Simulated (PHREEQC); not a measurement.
Part of a PHREEQC output (ion-association model, phreeqc.dat) (species under 1e-09 mol/kgw left out):

```
Initial solution 1.

-----------------------------Solution composition------------------------------

	Elements           Molality       Moles

	Br                4.600e-02   4.600e-02
	Ca                2.300e-02   2.300e-02
	Na                7.200e-05   7.200e-05
	S(6)              3.600e-05   3.600e-05
	Sr                6.200e-03   6.200e-03

----------------------------Description of solution----------------------------

                                       pH  =  11.916      Charge balance
                                       pe  =   4.000
    Specific Conductance (µS/cm,  25°C)  = 7060
                        Density (g/cm³)  =   1.00176
                               Volume (L)  =   1.00359
                        Activity of water  =   0.999
                 Ionic strength (mol/kgw)  =   8.434e-02
                       Mass of water (kg)  =   1.000e+00
                 Total alkalinity (eq/kg)  =   1.240e-02
                       Temperature (°C)  =  25.00
                  Electrical balance (eq)  =  -5.611e-11
 Percent error, 100*(Cat-|An|)/(Cat+|An|)  =  -0.00
                               Iterations  =   6
                                  Total H  = 1.110248e+02
                                  Total O  = 5.551876e+01

----------------------------Distribution of species----------------------------

                                               Log       Log       Log    mole V
   Species          Molality    Activity  Molality  Activity     Gamma  cm³/mol

   OH-             1.075e-02   8.323e-03    -1.969    -2.080    -0.111     -3.77
   H2O             5.551e+01   9.985e-01     1.744    -0.001     0.000     18.07
Br            4.600e-02
   Br-             4.600e-02   3.529e-02    -1.337    -1.452    -0.115     24.79
Ca            2.300e-02
   Ca+2            2.147e-02   8.802e-03    -1.668    -2.055    -0.387    -17.48
   CaOH+           1.519e-03   1.201e-03    -2.818    -2.920    -0.102     (0)
   CaSO4           1.214e-05   1.238e-05    -4.916    -4.907     0.008      7.50
Na            7.200e-05
   Na+             7.200e-05   5.723e-05    -4.143    -4.242    -0.100     -1.12
   NaSO4-          2.841e-09   2.268e-09    -8.547    -8.644    -0.098     16.07
S(6)          3.600e-05
   SO4-2           2.007e-05   7.908e-06    -4.697    -5.102    -0.405     15.49
   CaSO4           1.214e-05   1.238e-05    -4.916    -4.907     0.008      7.50
   SrSO4           3.785e-06   3.859e-06    -5.422    -5.414     0.008     24.24
   NaSO4-          2.841e-09   2.268e-09    -8.547    -8.644    -0.098     16.07
Sr            6.200e-03
   Sr+2            6.063e-03   2.503e-03    -2.217    -2.602    -0.384    -17.17
   SrOH+           1.330e-04   1.055e-04    -3.876    -3.977    -0.100     (0)
   SrSO4           3.785e-06   3.859e-06    -5.422    -5.414     0.008     24.24

------------------------------Saturation indices-------------------------------

  Phase               SI** log IAP   log K(298 K,   1 atm)

  Celestite        -1.05     -7.70   -6.66  SrSO4
  Gypsum           -2.58     -7.16   -4.58  CaSO4:2H2O
  H2(g)           -31.88    -34.98   -3.10  H2
  H2O(g)           -1.50     -0.00    1.50  H2O
  O2(g)           -19.53    -22.42   -2.89  O2

**For a gas, SI = log10(fugacity). Fugacity = pressure * phi / 1 atm.
  For ideal gases, phi = 1.
```

Problem. What share of the S does its main species hold, and what mean charge does dissolved S carry?

Solution. SO4-2 holds 56 % of the S; over all its species the charge per S is -1.12.

Precipitation was switched off in this run. Species that the database lacks are ignored. Rows of some solids may be left out of the saturation table. The pe isn't typed and stays at its default of 4, so the indices of metals, sulfur and redox gases mean little.
